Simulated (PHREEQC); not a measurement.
PHREEQC input (ion-association model, wateq4f.dat):

```
SOLUTION 1
  temp 25
  units mol/kgw
  pH 7 charge
  N(5) 0.007
  Cu(2) 0.0035
  B 3e-05
  F 0.00012
END
```

Output (species under 1e-12 mol/kgw left out):

```
Initial solution 1.

-----------------------------Solution composition------------------------------

	Elements           Molality       Moles

	B                 3.000e-05   3.000e-05
	Cu(2)             3.500e-03   3.500e-03
	F                 1.200e-04   1.200e-04
	N(5)              7.000e-03   7.000e-03

----------------------------Description of solution----------------------------

                                       pH  =   4.011      Charge balance
                                       pe  =   4.000
                        Activity of water  =   1.000
                 Ionic strength (mol/kgw)  =   1.060e-02
                       Mass of water (kg)  =   1.000e+00
                 Total alkalinity (eq/kg)  =  -1.200e-04
                       Temperature (°C)  =  25.00
                  Electrical balance (eq)  =   2.200e-17
 Percent error, 100*(Cat-|An|)/(Cat+|An|)  =   0.00
                               Iterations  =  12
                                  Total H  = 1.110126e+02
                                  Total O  = 5.552731e+01

----------------------------Distribution of species----------------------------

                                               Log       Log       Log    mole V
   Species          Molality    Activity  Molality  Activity     Gamma  cm³/mol

   H+              1.070e-04   9.749e-05    -3.971    -4.011    -0.040      0.00
   OH-             1.144e-10   1.027e-10    -9.942    -9.989    -0.047     (0)
   H2O             5.551e+01   9.998e-01     1.744    -0.000     0.000     18.07
B             3.000e-05
   H3BO3           3.000e-05   3.007e-05    -4.523    -4.522     0.001     (0)
   BF(OH)3-        1.228e-09   1.099e-09    -8.911    -8.959    -0.048     (0)
   BF2(OH)2-       1.178e-09   1.054e-09    -8.929    -8.977    -0.048     (0)
   H2BO3-          1.984e-10   1.775e-10    -9.702    -9.751    -0.048     (0)
   BF3OH-          1.156e-11   1.034e-11   -10.937   -10.986    -0.048     (0)
Cu(2)         3.500e-03
   Cu+2            3.495e-03   2.338e-03    -2.457    -2.631    -0.175     (0)
   CuF+            4.341e-06   3.905e-06    -5.362    -5.408    -0.046     (0)
   CuOH+           2.667e-07   2.398e-07    -6.574    -6.620    -0.046     (0)
   Cu2(OH)2+2      3.843e-08   2.516e-08    -7.415    -7.599    -0.184     (0)
   Cu(OH)2         5.126e-09   5.138e-09    -8.290    -8.289     0.001     (0)
F             1.200e-04
   F-              1.023e-04   9.178e-05    -3.990    -4.037    -0.047     (0)
   HF              1.339e-05   1.342e-05    -4.873    -4.872     0.001     (0)
   CuF+            4.341e-06   3.905e-06    -5.362    -5.408    -0.046     (0)
   HF2-            5.265e-09   4.726e-09    -8.279    -8.326    -0.047     (0)
   BF(OH)3-        1.228e-09   1.099e-09    -8.911    -8.959    -0.048     (0)
   BF2(OH)2-       1.178e-09   1.054e-09    -8.929    -8.977    -0.048     (0)
   H2F2            4.681e-10   4.693e-10    -9.330    -9.329     0.001     (0)
   BF3OH-          1.156e-11   1.034e-11   -10.937   -10.986    -0.048     (0)
N(5)          7.000e-03
   NO3-            7.000e-03   6.272e-03    -2.155    -2.203    -0.048     (0)

------------------------------Saturation indices-------------------------------

  Phase               SI** log IAP   log K(298 K,   1 atm)

  Cu(OH)2          -3.25      5.39    8.64  Cu(OH)2
  Cu2(OH)3NO3      -4.67      4.57    9.24  Cu2(OH)3NO3
  CuF2            -10.09    -10.71   -0.62  CuF2
  CuF2:2H2O        -6.16    -10.71   -4.55  CuF2:2H2O
  H2(g)           -16.02    -19.17   -3.15  H2
  H2O(g)           -1.51     -0.00    1.51  H2O
  O2(g)           -51.14    -54.04   -2.89  O2
  Tenorite         -2.23      5.39    7.62  CuO

**For a gas, SI = log10(fugacity). Fugacity = pressure * phi / 1 atm.
  For ideal gases, phi = 1.
```

No solid was allowed to form. Complexes and solids missing from the database can't appear. Real BF4- forms and hydrolyses slowly; the run takes it at equilibrium. Rows of some solids may be left out of the saturation table. The pe isn't typed and stays at its default of 4, so the indices of metals, sulfur and redox gases mean little.
